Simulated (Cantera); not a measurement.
A closed system holds: 1 mol Ti(NMe₂)₄, 6.9 mol N₂, 120 mol H₂, held at 1850 K and 1.00 bar.

Cantera equilibrium calculation (NASA polynomials, part measured and part estimated; ideal gas, pure solids and liquids). Candidate condensed phases: C, C₆H₆, C₇H₈, C₈H₁₈, Ti, TiC, TiN; 93 gas species. The feed counts by its element totals alone. TiC: taken at fixed stoichiometry. Equilibrium is a limit: real reactors are often held back by kinetics, nucleation or transport.

Base state: H₂ 0.934, N₂ 0.0622, HCN 0.00188, CH₄ 0.000572, H 0.000521, C₂H₂ (acetylene) 0.000244, HNC 7.94e-5 (mole fractions); condensed: C(graphite) + TiC(s).

**Question.** What changes in the equilibrium state with this change: N₂ from 6.9 to 2.9 mol?

**Answer.** 
| species | before | after |
|---|---|---|
| H₂ | 0.934 | 0.962 |
| N₂ | 0.0622 | 0.0351 |
| HCN | 0.00188 | 0.00143 |
| HNC | 7.94e-5 | 6.05e-5 |
| CH₄ | 0.000572 | 0.000606 |
| C₂H₂ (acetylene) | 0.000244 | 0.000252 |
| H | 0.000521 | 0.000528 |
| C(graphite), mol | 6.57 | 6.64 |
| TiC(s), mol | 1.00 | 1.00 |
